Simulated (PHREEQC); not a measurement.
PHREEQC input (ion-association model, phreeqc.dat):

```
SOLUTION 1
  temp 20
  units mol/kgw
  pH 7 charge
  N(5) 0.004
  Cu(2) 0.002
  Cl 0.00014
  S(6) 0.08
  Na 0.16
END
```

Output (species under 1e-10 mol/kgw left out):

```
Initial solution 1.

-----------------------------Solution composition------------------------------

	Elements           Molality       Moles

	Cl                1.400e-04   1.400e-04
	Cu(2)             2.000e-03   2.000e-03
	N(5)              4.000e-03   4.000e-03
	Na                1.600e-01   1.600e-01
	S(6)              8.000e-02   8.000e-02

----------------------------Description of solution----------------------------

                                       pH  =   4.393      Charge balance
                                       pe  =   4.000
    Specific Conductance (µS/cm,  20°C)  = 11352
                        Density (g/cm³)  =   1.00873
                               Volume (L)  =   1.00298
                        Activity of water  =   0.996
                 Ionic strength (mol/kgw)  =   2.149e-01
                       Mass of water (kg)  =   1.000e+00
                 Total alkalinity (eq/kg)  =  -1.400e-04
                       Temperature (°C)  =  20.00
                  Electrical balance (eq)  =  -8.768e-12
 Percent error, 100*(Cat-|An|)/(Cat+|An|)  =  -0.00
                               Iterations  =   8
                                  Total H  = 1.110126e+02
                                  Total O  = 5.583822e+01

----------------------------Distribution of species----------------------------

                                               Log       Log       Log    mole V
   Species          Molality    Activity  Molality  Activity     Gamma  cm³/mol

   H+              5.087e-05   4.050e-05    -4.294    -4.393    -0.099      0.00
   OH-             2.395e-10   1.684e-10    -9.621    -9.774    -0.153     -3.71
   H2O             5.551e+01   9.961e-01     1.744    -0.002     0.000     18.05
Cl            1.400e-04
   Cl-             1.399e-04   9.963e-05    -3.854    -4.002    -0.147     18.29
   CuCl+           8.833e-08   6.313e-08    -7.054    -7.200    -0.146      2.52
Cu(2)         2.000e-03
   CuSO4           1.065e-03   1.119e-03    -2.973    -2.951     0.021     12.42
   Cu+2            9.346e-04   3.020e-04    -3.029    -3.520    -0.491    -25.73
   CuOH+           1.039e-07   7.427e-08    -6.983    -7.129    -0.146     (0)
   CuCl+           8.833e-08   6.313e-08    -7.054    -7.200    -0.146      2.52
   Cu2(OH)2+2      4.718e-09   1.457e-09    -8.326    -8.837    -0.510     (0)
   Cu(OH)2         3.632e-09   3.816e-09    -8.440    -8.418     0.021     (0)
N(5)          4.000e-03
   NO3-            4.000e-03   2.761e-03    -2.398    -2.559    -0.161     29.40
Na            1.600e-01
   Na+             1.466e-01   1.094e-01    -0.834    -0.961    -0.127     -1.18
   NaSO4-          1.342e-02   9.980e-03    -1.872    -2.001    -0.129     17.77
S(6)          8.000e-02
   SO4-2           6.542e-02   1.880e-02    -1.184    -1.726    -0.542     15.35
   NaSO4-          1.342e-02   9.980e-03    -1.872    -2.001    -0.129     17.77
   CuSO4           1.065e-03   1.119e-03    -2.973    -2.951     0.021     12.42
   HSO4-           8.925e-05   6.653e-05    -4.049    -4.177    -0.128     40.28

------------------------------Saturation indices-------------------------------

  Phase               SI** log IAP   log K(293 K,   1 atm)

  H2(g)           -16.83    -19.91   -3.09  H2
  H2O(g)           -1.64     -0.00    1.63  H2O
  Halite           -6.53     -4.96    1.57  NaCl
  O2(g)           -51.34    -54.20   -2.85  O2

**For a gas, SI = log10(fugacity). Fugacity = pressure * phi / 1 atm.
  For ideal gases, phi = 1.
```

This is a speciation only: nothing precipitates in the calculation. Rows of some solids may be left out of the saturation table. The pe isn't typed and stays at its default of 4, so the indices of metals, sulfur and redox gases mean little.
